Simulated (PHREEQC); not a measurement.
Part of a PHREEQC output (ion-association model, wateq4f.dat) (species under 1e-09 mol/kgw left out):

```
Initial solution 1.

-----------------------------Solution composition------------------------------

	Elements           Molality       Moles

	C(4)              8.900e-03   8.900e-03
	N(-3)             3.500e-02   3.500e-02
	Na                1.780e-02   1.780e-02
	Si                8.500e-05   8.500e-05

----------------------------Description of solution----------------------------

                                       pH  =  11.064      Charge balance
                                       pe  =   4.000
                        Activity of water  =   0.999
                 Ionic strength (mol/kgw)  =   2.408e-02
                       Mass of water (kg)  =   1.000e+00
                 Total alkalinity (eq/kg)  =   5.280e-02
                       Total CO2 (mol/kg)  =   8.900e-03
                       Temperature (°C)  =  25.00
                  Electrical balance (eq)  =   2.423e-13
 Percent error, 100*(Cat-|An|)/(Cat+|An|)  =   0.00
                               Iterations  =   8
                                  Total H  = 1.111205e+02
                                  Total O  = 5.553461e+01

----------------------------Distribution of species----------------------------

                                               Log       Log       Log    mole V
   Species          Molality    Activity  Molality  Activity     Gamma  cm³/mol

   OH-             1.353e-03   1.159e-03    -2.869    -2.936    -0.067     (0)
   H2O             5.551e+01   9.989e-01     1.744    -0.000     0.000     18.07
C(4)          8.900e-03
   CO3-2           6.875e-03   3.882e-03    -2.163    -2.411    -0.248     (0)
   NaCO3-          1.195e-03   1.036e-03    -2.923    -2.985    -0.062     (0)
   HCO3-           8.241e-04   7.144e-04    -3.084    -3.146    -0.062     (0)
   NaHCO3          5.724e-06   5.755e-06    -5.242    -5.240     0.002     (0)
   CO2             1.380e-08   1.388e-08    -7.860    -7.858     0.002     (0)
N(-3)         3.500e-02
   NH3             3.440e-02   3.440e-02    -1.464    -1.464     0.000     (0)
   NH4+            6.047e-04   5.209e-04    -3.218    -3.283    -0.065     (0)
Na            1.780e-02
   Na+             1.660e-02   1.433e-02    -1.780    -1.844    -0.064     (0)
   NaCO3-          1.195e-03   1.036e-03    -2.923    -2.985    -0.062     (0)
   NaHCO3          5.724e-06   5.755e-06    -5.242    -5.240     0.002     (0)
Si            8.500e-05
   H3SiO4-         8.004e-05   6.879e-05    -4.097    -4.162    -0.066     (0)
   H4SiO4          4.004e-06   4.026e-06    -5.398    -5.395     0.002     (0)
   H2SiO4-2        9.604e-07   5.422e-07    -6.018    -6.266    -0.248     (0)

------------------------------Saturation indices-------------------------------

  Phase               SI** log IAP   log K(298 K,   1 atm)

  Chalcedony       -1.84     -5.39   -3.55  SiO2
  CO2(g)           -6.39     -7.86   -1.47  CO2
  Cristobalite     -1.81     -5.39   -3.59  SiO2
  H2(g)           -30.13    -33.28   -3.15  H2
  H2O(g)           -1.51     -0.00    1.51  H2O
  Nahcolite        -4.44     -4.99   -0.55  NaHCO3
  Natron           -4.79     -6.10   -1.31  Na2CO3:10H2O
  NH3(g)           -3.23     -1.46    1.77  NH3
  O2(g)           -22.93    -25.82   -2.89  O2
  Quartz           -1.41     -5.39   -3.98  SiO2
  Silicagel        -2.38     -5.39   -3.02  SiO2
  SiO2(a)          -2.68     -5.39   -2.71  SiO2
  Thermonatrite    -6.22     -6.10    0.12  Na2CO3:H2O
  Trona           -10.29    -11.09   -0.80  NaHCO3:Na2CO3:2H2O

**For a gas, SI = log10(fugacity). Fugacity = pressure * phi / 1 atm.
  For ideal gases, phi = 1.
```

Q: What share of the Si does its main species hold, and what mean charge does dissolved Si carry?

A: H3SiO4- holds 94 % of the Si; over all its species the charge per Si is -0.96.

No solid was allowed to form. Species that the database lacks are ignored. Rows of some solids may be left out of the saturation table. The pe isn't typed and stays at its default of 4, so the indices of metals, sulfur and redox gases mean little.
